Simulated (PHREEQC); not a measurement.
PHREEQC input (ion-association model, wateq4f.dat):

```
SOLUTION_SPECIES
  PO4-3 + 3H+ = H3PO4  # constants of phreeqc.dat
    -log_k 21.721
    -delta_h -10.1 kJ
SOLUTION 1
  temp 25
  units mol/kgw
  pH 7 charge
  S(6) 0.21071
  Zn 0.21
  As(5) 0.0041
  P 0.15
  Na 0.15142
END
```

Output:

```
Initial solution 1.

-----------------------------Solution composition------------------------------

	Elements           Molality       Moles

	As(5)             4.100e-03   4.100e-03
	Na                1.514e-01   1.514e-01
	P                 1.500e-01   1.500e-01
	S(6)              2.107e-01   2.107e-01
	Zn                2.100e-01   2.100e-01

----------------------------Description of solution----------------------------

                                       pH  =   3.599      Charge balance
                                       pe  =   4.000
                        Activity of water  =   0.990
                 Ionic strength (mol/kgw)  =   5.650e-01
                       Mass of water (kg)  =   1.000e+00
                 Total alkalinity (eq/kg)  =  -4.100e-03
                       Temperature (°C)  =  25.00
                  Electrical balance (eq)  =  -1.447e-12
 Percent error, 100*(Cat-|An|)/(Cat+|An|)  =  -0.00
                               Iterations  =  10
                                  Total H  = 1.113247e+02
                                  Total O  = 5.696546e+01

----------------------------Distribution of species----------------------------

                                               Log       Log       Log    mole V
   Species          Molality    Activity  Molality  Activity     Gamma  cm³/mol

   H+              3.314e-04   2.520e-04    -3.480    -3.599    -0.119      0.00
   OH-             6.315e-11   3.933e-11   -10.200   -10.405    -0.206     (0)
   H2O             5.551e+01   9.901e-01     1.744    -0.004     0.000     18.07
As(5)         4.100e-03
   H2AsO4-         3.968e-03   2.925e-03    -2.401    -2.534    -0.132     (0)
   H3AsO4          1.291e-04   1.471e-04    -3.889    -3.832     0.056     (0)
   HAsO4-2         2.719e-06   8.031e-07    -5.566    -6.095    -0.530     (0)
   AsO4-3          1.109e-13   7.135e-15   -12.955   -14.147    -1.192     (0)
H(0)          7.895e-19
   H2              3.947e-19   4.496e-19   -18.404   -18.347     0.056     (0)
Na            1.514e-01
   Na+             1.416e-01   1.001e-01    -0.849    -0.999    -0.150     (0)
   NaSO4-          9.803e-03   6.715e-03    -2.009    -2.173    -0.164     (0)
   NaHPO4-         7.052e-06   4.831e-06    -5.152    -5.316    -0.164     (0)
O(0)          0.000e+00
   O2              0.000e+00   0.000e+00   -55.751   -55.694     0.056     (0)
P             1.500e-01
   H2PO4-          1.466e-01   1.004e-01    -0.834    -0.998    -0.164     (0)
   H3PO4           3.271e-03   3.726e-03    -2.485    -2.429     0.056     (0)
   HPO4-2          1.201e-04   2.474e-05    -3.920    -4.607    -0.686     (0)
   NaHPO4-         7.052e-06   4.831e-06    -5.152    -5.316    -0.164     (0)
   PO4-3           1.549e-12   4.426e-14   -11.810   -13.354    -1.544     (0)
S(6)          2.107e-01
   ZnSO4           7.177e-02   8.174e-02    -1.144    -1.088     0.056     (0)
   SO4-2           6.844e-02   1.338e-02    -1.165    -1.874    -0.709     (0)
   Zn(SO4)2-2      3.010e-02   8.890e-03    -1.521    -2.051    -0.530     (0)
   NaSO4-          9.803e-03   6.715e-03    -2.009    -2.173    -0.164     (0)
   HSO4-           4.980e-04   3.278e-04    -3.303    -3.484    -0.182     (0)
Zn            2.100e-01
   Zn+2            1.081e-01   2.606e-02    -0.966    -1.584    -0.618     (0)
   ZnSO4           7.177e-02   8.174e-02    -1.144    -1.088     0.056     (0)
   Zn(SO4)2-2      3.010e-02   8.890e-03    -1.521    -2.051    -0.530     (0)
   ZnOH+           1.523e-07   1.123e-07    -6.817    -6.950    -0.132     (0)
   Zn(OH)2         4.446e-12   5.064e-12   -11.352   -11.296     0.056     (0)
   Zn(OH)3-        8.534e-20   6.291e-20   -19.069   -19.201    -0.132     (0)
   Zn(OH)4-2       1.326e-28   3.917e-29   -27.877   -28.407    -0.530     (0)

------------------------------Saturation indices-------------------------------

  Phase               SI** log IAP   log K(298 K,   1 atm)

  As2O5(cr)       -15.88     -7.65    8.23  As2O5
  Bianchite        -1.72     -3.48   -1.76  ZnSO4:6H2O
  Goslarite        -1.53     -3.49   -1.96  ZnSO4:7H2O
  H2(g)           -15.20    -18.35   -3.15  H2
  H2O(g)           -1.51     -0.00    1.51  H2O
  Mirabilite       -2.80     -3.92   -1.11  Na2SO4:10H2O
  O2(g)           -52.80    -55.69   -2.89  O2
  Thenardite       -3.69     -3.87   -0.18  Na2SO4
  Zincite(c)       -5.53      5.61   11.14  ZnO
  Zincosite        -6.47     -3.46    3.01  ZnSO4
  Zn(OH)2-a        -6.85      5.60   12.45  Zn(OH)2
  Zn(OH)2-b        -6.15      5.60   11.75  Zn(OH)2
  Zn(OH)2-c        -6.60      5.60   12.20  Zn(OH)2
  Zn(OH)2-e        -5.90      5.60   11.50  Zn(OH)2
  Zn(OH)2-g        -6.11      5.60   11.71  Zn(OH)2
  Zn2(OH)2SO4      -5.35      2.15    7.50  Zn2(OH)2SO4
  Zn3(PO4)2:4w      0.56    -31.48  -32.04  Zn3(PO4)2:4H2O
  Zn3O(SO4)2      -20.33     -1.31   19.02  ZnO:2ZnSO4
  Zn4(OH)6SO4     -15.04     13.36   28.40  Zn4(OH)6SO4
  ZnMetal         -35.34     -9.58   25.76  Zn
  ZnO(a)           -5.70      5.61   11.31  ZnO
  ZnSO4:H2O        -2.89     -3.46   -0.57  ZnSO4:H2O

**For a gas, SI = log10(fugacity). Fugacity = pressure * phi / 1 atm.
  For ideal gases, phi = 1.
```

This is a speciation only: nothing precipitates in the calculation. Examples of supersaturated solids here: Zn3(PO4)2:4w. Others may be too. H3PO4, which wateq4f.dat lacks, is added to it with the constant of phreeqc.dat. The database has no phosphate complexes of Zn. The database has no arsenate complexes of Zn. Rows of some solids may be left out of the saturation table. The pe isn't typed and stays at its default of 4, so the indices of metals, sulfur and redox gases mean little.
